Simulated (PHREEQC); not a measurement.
A made-up water analysis in mg/L, 14 °C, pH 6.09, pe 2.1:

```tsv
constituent	mg/L
Na	0.0756
K	0.000665
Ca	1.41
Mg	1.42
Cl	0.694
S(6) as SO4	3.9
Alkalinity as HCO3	5.59
Mn(2)	0.129
Ba	0.00373
```

Na is adjusted to close the charge balance.
Valence states are taken as typed.

Computed with PHREEQC (ion-association model, wateq4f.dat).

```
quantity                       before     after
---------------------------  --------  --------
CO2 (mol/kgw)                0.000197  0.000159
HCO3- (mol/kgw)               9.23e-5   9.19e-5
MgSO4 (mol/kgw)               3.45e-7   1.42e-6
CaSO4 (mol/kgw)               2.13e-7   3.46e-7
MgHCO3+ (mol/kgw)             5.58e-8   9.12e-8
CaHCO3+ (mol/kgw)             3.07e-8   5.50e-8
SI of Barite (BaSO4)            -1.88     -2.53
SI of Rhodochrosite (MnCO3)     -2.97     -2.47
```

Name the change that produced these shifts.
(A) pH from 6.09 to 7.09 at the same alkalinity
(B) all concentrations times 4 at the same typed pH
(C) temperature from 14 to 80 °C at the same typed pH

C, temperature from 14 to 80 °C at the same typed pH

No solid was allowed to form. Away from 25 °C the constants follow the database's enthalpies or fits; those with neither stay at their 25 °C values.
